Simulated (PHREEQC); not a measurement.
## Nickel, zinc or cadmium bath: an equilibrium model

Make-up at 56 °C: 0.046 mol/kgw ZnSO4, 0.00011 mol/kgw NaCl and 0.21 mol/kgw FeSO4. Closed to the air; pH follows from the charge balance.

The numbers come from PHREEQC with the ion-association model, wateq4f.dat.

Give the saturation index SI = log(IAP/K) of Zincite(c) (ZnO), Melanterite (FeSO4:7H2O), before anything precipitates. Which could form?

Zincite(c) -1.23; Melanterite -1.47. All of them are undersaturated. (pH 5.41.)

At this temperature some constants are extrapolated from 25 °C, and those without enthalpy data are left unchanged.

A positive SI says that a solid can form, not how fast.
